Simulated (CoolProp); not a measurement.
The fluid at 293.15 K and 0.0127 MPa is throttled through a valve to 0.0061 MPa with no heat exchange. The same conditions are run with several fluids, on thermodynamics alone (safety and materials aside).

The numbers come from the reference Helmholtz-energy equation of state of each fluid (acetone: Lemmon 2006; nitrogen: Span 2000; chloromethane (R40): Thol 2014; hydrogen chloride: Thol 2018; CH2F2 (R32): Tillner-Roth 1997) in CoolProp.

```csv
fluid,temperature change (K),final density (kg/m³)
acetone,-1.0,___
nitrogen,___,0.0701
chloromethane (R40),___,0.127
hydrogen chloride,___,___
CH2F2 (R32),___,___
```

Task: Some entries are withheld; supply them.

Result: 
- acetone, final density (kg/m³): 0.147
- nitrogen, temperature change (K): -0.0
- chloromethane (R40), temperature change (K): -0.3
- hydrogen chloride, temperature change (K): -0.1
- hydrogen chloride, final density (kg/m³): 0.0913
- CH2F2 (R32), temperature change (K): -0.2
- CH2F2 (R32), final density (kg/m³): 0.130
